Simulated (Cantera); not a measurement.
Source: NASA polynomial tables (part measured, part estimated), evaluated in Cantera. Values are per mole of reaction as written; species without (g) are pure solids or liquids, kept so even where they would boil at 1 bar.

2 Cs(g) + 2 NH4Cl → N2(g) + 4 H2(g) + 2 CsCl, with ΔH° = -409.5 kJ and ΔS° = 375.8 J/K at 300 K.

### Question
How far is the shortcut ΔG° ≈ ΔH°(300 K) − T·ΔS°(300 K) from the full temperature-dependent value at 450, 475, 500, 525, 550 K?

### Answer
```csv
T (K),shortcut (kJ),full (kJ),difference (kJ),difference in log10 K
450,-578.6,-579.3,0.7,-0.08
475,-588.0,-588.6,0.6,-0.07
500,-597.4,-597.8,0.4,-0.04
525,-606.8,-607.0,0.2,-0.02
550,-616.2,-616.3,0.1,-0.01
```
The shortcut ignores the heat-capacity change of the reaction.
